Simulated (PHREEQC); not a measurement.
Predominance of Cd at 25 °C: total Cd 0.001 mol/kgw, in an inert sodium salt; pH is set by adding NaOH or an inert acid, and the ionic strength runs from 0.11 to 0.63 mol/kgw over the map. No CO2 enters from the air. The second axis is log10 of total C(4) in mol/kgw; Cd is present as Cd, under 0.21 atm of O2. Solids allowed: Cd(OH)2, Otavite. Others were left out.  Each point names the form that holds most of the Cd.

The numbers come from PHREEQC with the ion-association model, wateq4f.dat.

```
log total C(4) | pH from 1 to 13 in steps of 1
    -1 | A A A A C C C C C C C B B
 -1.42 | A A A A C C C C C C C B B
 -1.83 | A A A A A C C C C C C B B
 -2.25 | A A A A A C C C C C C B B
 -2.67 | A A A A A C C C C C C B B
 -3.08 | A A A A A C C C C C B B B
  -3.5 | A A A A A A A A B B B B B
 -3.92 | A A A A A A A A B B B B B
 -4.33 | A A A A A A A A B B B B B
 -4.75 | A A A A A A A A B B B B B
 -5.17 | A A A A A A A A B B B B B
 -5.58 | A A A A A A A A B B B B B
    -6 | A A A A A A A A B B B B B
```

Key: A = Cd+2, B = Cd(OH)2 (solid), C = Otavite (solid).

Phases and species missing from the database can't appear, and slow reactions may keep a real system off this map.
